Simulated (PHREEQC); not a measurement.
PHREEQC input (ion-association model, wateq4f.dat):

```
SOLUTION 1
  temp 20
  units mmol/kgw
  pH 7 charge
  Se(4) 2
  Cl 9.9
  Fe(3) 3.3
END
```

Output:

```
Initial solution 1.

-----------------------------Solution composition------------------------------

	Elements           Molality       Moles

	Cl                9.900e-03   9.900e-03
	Fe(3)             3.300e-03   3.300e-03
	Se(4)             2.000e-03   2.000e-03

----------------------------Description of solution----------------------------

                                       pH  =   2.585      Charge balance
                                       pe  =   4.000
                        Activity of water  =   1.000
                 Ionic strength (mol/kgw)  =   1.710e-02
                       Mass of water (kg)  =   1.000e+00
                 Total alkalinity (eq/kg)  =  -1.060e-02
                       Temperature (°C)  =  20.00
                  Electrical balance (eq)  =  -2.098e-13
 Percent error, 100*(Cat-|An|)/(Cat+|An|)  =  -0.00
                               Iterations  =  12
                                  Total H  = 1.110205e+02
                                  Total O  = 5.551424e+01

----------------------------Distribution of species----------------------------

                                               Log       Log       Log    mole V
   Species          Molality    Activity  Molality  Activity     Gamma  cm³/mol

   H+              2.899e-03   2.597e-03    -2.538    -2.585    -0.048      0.00
   OH-             2.983e-12   2.613e-12   -11.525   -11.583    -0.058     (0)
   H2O             5.551e+01   9.997e-01     1.744    -0.000     0.000     18.05
Cl            9.900e-03
   Cl-             9.725e-03   8.524e-03    -2.012    -2.069    -0.057     (0)
   FeCl+2          1.649e-04   9.984e-05    -3.783    -4.001    -0.218     (0)
   FeCl2+          5.080e-06   4.466e-06    -5.294    -5.350    -0.056     (0)
   FeCl3           3.792e-09   3.807e-09    -8.421    -8.419     0.002     (0)
Fe(3)         3.300e-03
   FeOH+2          1.386e-03   8.394e-04    -2.858    -3.076    -0.218     (0)
   Fe+3            1.225e-03   4.557e-04    -2.912    -3.341    -0.430     (0)
   Fe2(OH)2+4      1.835e-04   2.340e-05    -3.736    -4.631    -0.894     (0)
   FeCl+2          1.649e-04   9.984e-05    -3.783    -4.001    -0.218     (0)
   Fe(OH)2+        9.982e-05   8.821e-05    -4.001    -4.054    -0.054     (0)
   Fe3(OH)4+5      1.722e-05   6.895e-07    -4.764    -6.161    -1.397     (0)
   FeCl2+          5.080e-06   4.466e-06    -5.294    -5.350    -0.056     (0)
   FeCl3           3.792e-09   3.807e-09    -8.421    -8.419     0.002     (0)
   Fe(OH)3         3.490e-09   3.504e-09    -8.457    -8.455     0.002     (0)
   Fe(OH)4-        1.135e-15   1.003e-15   -14.945   -14.999    -0.054     (0)
H(0)          1.001e-16
   H2              5.005e-17   5.025e-17   -16.301   -16.299     0.002     (0)
O(0)          0.000e+00
   O2              0.000e+00   0.000e+00   -61.425   -61.424     0.002     (0)
Se(4)         2.000e-03
   H2SeO3          1.123e-03   1.127e-03    -2.950    -2.948     0.002     (0)
   HSeO3-          8.775e-04   7.715e-04    -3.057    -3.113    -0.056     (0)
   SeO3-2          1.572e-09   9.393e-10    -8.804    -9.027    -0.224     (0)

------------------------------Saturation indices-------------------------------

  Phase               SI** log IAP   log K(293 K,   1 atm)

  Fe(OH)2.7Cl.3     6.06      3.02   -3.04  Fe(OH)2.7Cl0.3
  Fe(OH)3(a)       -0.48      4.41    4.89  Fe(OH)3
  Fe2(SeO3)3        1.67    -33.76  -35.43  Fe2(SeO3)3
  Goethite          5.23      4.41   -0.82  FeOOH
  H2(g)           -13.17    -16.30   -3.13  H2
  H2O(g)           -1.64     -0.00    1.64  H2O
  Hematite         12.45      8.83   -3.62  Fe2O3
  Maghemite         2.44      8.83    6.39  Fe2O3
  O2(g)           -58.57    -61.42   -2.85  O2
  SeO2             -5.82    -14.20   -8.38  SeO2

**For a gas, SI = log10(fugacity). Fugacity = pressure * phi / 1 atm.
  For ideal gases, phi = 1.
```

This is a speciation only: nothing precipitates in the calculation. Saturation is exceeded, for instance for Fe2(SeO3)3, Hematite (slow to form); the values hold only as long as no solid forms. Complexes and solids missing from the database can't appear. Rows of some solids may be left out of the saturation table. The pe isn't typed and stays at its default of 4, so the indices of metals, sulfur and redox gases mean little.
